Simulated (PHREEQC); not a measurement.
Solution (20 °C): 1 mmol/kgw HNO3 and 24 mmol/kgw MgCl2. Closed to the air; pH follows from the charge balance.

Equilibrium calculation in PHREEQC: ion-association model, wateq4f.dat.

```
quantity                 before  after
-----------------------  ------  -----
pH                         3.08   6.75
SI of Brucite (Mg(OH)2)  -13.00  -5.66
```

Name the change that produced these shifts.
A. MgCl2 from 0.024 to 0.0216 mol/kgw
B. HNO3 from 0.001 to 0.005 mol/kgw
C. HNO3 left out
D. MgCl2 from 0.024 to 0.036 mol/kgw
E. diluted 100-fold with water

C, HNO3 left out

Precipitation was switched off in this run.
